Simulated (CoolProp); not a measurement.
CF3OCH3 (HFE-143m) along the isobar 4.78 MPa: fugacity coefficient from the reference equation and from simpler models built on Tc = 104.8 °C, pc = 3.645 MPa, ω = 0.289; each cubic takes its own stable root.

The numbers come from the reference Helmholtz-energy equation of state, Akasaka 2012 in CoolProp.

```csv
T (°C),phase,reference,van der Waals,Redlich-Kwong,Soave-Redlich-Kwong,Peng-Robinson
51.75,liquid,0.2240,0.3745,0.2836,0.2401,0.2302
59.35,liquid,0.2599,0.4032,…,0.2785,0.2669
67.05,liquid,…,…,0.3560,…,0.3066
74.75,liquid,0.3403,0.4621,0.3942,0.3639,0.3487
82.45,liquid,0.3838,0.4918,0.4329,0.4095,0.3924
90.15,liquid,0.4290,0.5213,0.4720,0.4562,0.4373
97.85,liquid,0.4752,0.5504,0.5107,0.5032,0.4825
105.55,supercritical,0.5215,0.5790,0.5485,0.5493,0.5269
```

Complete the blanks.


- 59.35, Redlich-Kwong: 0.3189
- 67.05, reference: 0.2989
- 67.05, van der Waals: 0.4325
- 67.05, Soave-Redlich-Kwong: 0.3201
